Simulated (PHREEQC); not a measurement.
Consider water at 20 °C with 38 mmol/kgw NH3, 0.056 mmol/kgw CO2 and 130 mmol/kgw K3PO4. Closed to the air; pH follows from the charge balance.

The numbers come from PHREEQC with the ion-association model, wateq4f.dat.

Each row changes one thing in this solution. This is a speciation only: nothing precipitates in the calculation.

```tsv
case	pH	ionic strength (mol/kgw)	NH4+ (mol/kgw)
as made	12.27	0.734	6.82e-5
K3PO4 left out	11.04	0.000923	0.000876
CO2 from 5.6e-05 to 6.16e-05 mol/kgw	12.27	0.734	6.83e-5
NH3 from 0.038 to 0.019 mol/kgw	12.27	0.734	3.42e-5
CO2 from 5.6e-05 to 5.04e-05 mol/kgw	12.27	0.734	6.82e-5
CO2 left out	12.27	0.734	6.80e-5
0.0058 mol/kgw HF added	12.20	0.728	7.95e-5
0.0098 mol/kgw HF added	12.15	0.723	8.85e-5
```

The ionic strength passes 0.7 mol/kgw, the rough limit of the ion-association models, in as made; CO2 from 5.6e-05 to 6.16e-05 mol/kgw; NH3 from 0.038 to 0.019 mol/kgw; CO2 from 5.6e-05 to 5.04e-05 mol/kgw; CO2 left out; 0.0058 mol/kgw HF added; 0.0098 mol/kgw HF added. Species that the database lacks are ignored. H3PO4, which wateq4f.dat lacks, is added to it with the constant of phreeqc.dat.
